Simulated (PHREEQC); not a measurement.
PHREEQC input (ion-association model, wateq4f.dat):

```
SOLUTION 1
  temp 25
  units mmol/kgw
  pH 7 charge
  I 6.5
  K 6.5
  S(6) 0.75
  Al 0.5
  B 0.084
  F 0.336
  N(-3) 0.084
END
```

Output (species under 1e-10 mol/kgw left out):

```
Initial solution 1.

-----------------------------Solution composition------------------------------

	Elements           Molality       Moles

	Al                5.000e-04   5.000e-04
	B                 8.400e-05   8.400e-05
	F                 3.360e-04   3.360e-04
	I                 6.500e-03   6.500e-03
	K                 6.500e-03   6.500e-03
	N(-3)             8.400e-05   8.400e-05
	S(6)              7.500e-04   7.500e-04

----------------------------Description of solution----------------------------

                                       pH  =   3.649      Charge balance
                                       pe  =   4.000
                        Activity of water  =   1.000
                 Ionic strength (mol/kgw)  =   9.061e-03
                       Mass of water (kg)  =   1.000e+00
                 Total alkalinity (eq/kg)  =  -2.520e-04
                       Temperature (°C)  =  25.00
                  Electrical balance (eq)  =   2.354e-14
 Percent error, 100*(Cat-|An|)/(Cat+|An|)  =   0.00
                               Iterations  =  10
                                  Total H  = 1.110133e+02
                                  Total O  = 5.550947e+01

----------------------------Distribution of species----------------------------

                                               Log       Log       Log    mole V
   Species          Molality    Activity  Molality  Activity     Gamma  cm³/mol

   H+              2.450e-04   2.246e-04    -3.611    -3.649    -0.038      0.00
   H2O             5.551e+01   9.998e-01     1.744    -0.000     0.000     18.07
Al            5.000e-04
   AlF+2           2.660e-04   1.815e-04    -3.575    -3.741    -0.166     (0)
   Al+3            1.153e-04   5.259e-05    -3.938    -4.279    -0.341     (0)
   AlSO4+          7.941e-05   7.200e-05    -4.100    -4.143    -0.043     (0)
   AlF2+           3.453e-05   3.138e-05    -4.462    -4.503    -0.042     (0)
   AlOH+2          3.409e-06   2.325e-06    -5.467    -5.634    -0.166     (0)
   Al(SO4)2-       1.087e-06   9.858e-07    -5.964    -6.006    -0.043     (0)
   AlF3            1.361e-07   1.363e-07    -6.866    -6.865     0.001     (0)
   Al(OH)2+        8.928e-08   8.114e-08    -7.049    -7.091    -0.042     (0)
   AlHSO4+2        2.129e-09   1.434e-09    -8.672    -8.844    -0.172     (0)
B             8.400e-05
   H3BO3           8.400e-05   8.418e-05    -4.076    -4.075     0.001     (0)
   H2BO3-          2.393e-10   2.157e-10    -9.621    -9.666    -0.045     (0)
F             3.360e-04
   AlF+2           2.660e-04   1.815e-04    -3.575    -3.741    -0.166     (0)
   AlF2+           3.453e-05   3.138e-05    -4.462    -4.503    -0.042     (0)
   F-              3.817e-07   3.451e-07    -6.418    -6.462    -0.044     (0)
   AlF3            1.361e-07   1.363e-07    -6.866    -6.865     0.001     (0)
   HF              1.160e-07   1.162e-07    -6.936    -6.935     0.001     (0)
I             6.500e-03
   I-              6.500e-03   5.888e-03    -2.187    -2.230    -0.043     (0)
K             6.500e-03
   K+              6.480e-03   5.861e-03    -2.188    -2.232    -0.044     (0)
   KSO4-           1.962e-05   1.783e-05    -4.707    -4.749    -0.042     (0)
N(-3)         8.400e-05
   NH4+            8.353e-05   7.567e-05    -4.078    -4.121    -0.043     (0)
   NH4SO4-         4.649e-07   4.221e-07    -6.333    -6.375    -0.042     (0)
   NH3             1.920e-10   1.920e-10    -9.717    -9.717     0.000     (0)
S(6)          7.500e-04
   SO4-2           6.379e-04   4.330e-04    -3.195    -3.364    -0.168     (0)
   AlSO4+          7.941e-05   7.200e-05    -4.100    -4.143    -0.043     (0)
   KSO4-           1.962e-05   1.783e-05    -4.707    -4.749    -0.042     (0)
   HSO4-           1.043e-05   9.453e-06    -4.982    -5.024    -0.043     (0)
   Al(SO4)2-       1.087e-06   9.858e-07    -5.964    -6.006    -0.043     (0)
   NH4SO4-         4.649e-07   4.221e-07    -6.333    -6.375    -0.042     (0)
   AlHSO4+2        2.129e-09   1.434e-09    -8.672    -8.844    -0.172     (0)

------------------------------Saturation indices-------------------------------

  Phase               SI** log IAP   log K(298 K,   1 atm)

  Al(OH)3(a)       -4.13      6.67   10.80  Al(OH)3
  AlumK            -8.07    -13.24   -5.17  KAl(SO4)2:12H2O
  Alunite           1.49      0.09   -1.40  KAl3(SO4)2(OH)6
  Basaluminite     -6.69     16.01   22.70  Al4(OH)10SO4
  Boehmite         -1.92      6.67    8.58  AlOOH
  Diaspore         -0.21      6.67    6.88  AlOOH
  Gibbsite         -1.44      6.67    8.11  Al(OH)3
  H2(g)           -15.30    -18.45   -3.15  H2
  H2O(g)           -1.51     -0.00    1.51  H2O
  Jurbanite        -0.76     -3.99   -3.23  AlOHSO4
  NH3(g)          -11.49     -9.72    1.77  NH3
  O2(g)           -52.59    -55.49   -2.89  O2

**For a gas, SI = log10(fugacity). Fugacity = pressure * phi / 1 atm.
  For ideal gases, phi = 1.
```

Precipitation was switched off in this run. Complexes and solids missing from the database can't appear. Real BF4- forms and hydrolyses slowly; the run takes it at equilibrium. Fluoro complexes past AlF4- and FeF3 are missing from the database. Rows of some solids may be left out of the saturation table. The pe isn't typed and stays at its default of 4, so the indices of metals, sulfur and redox gases mean little.
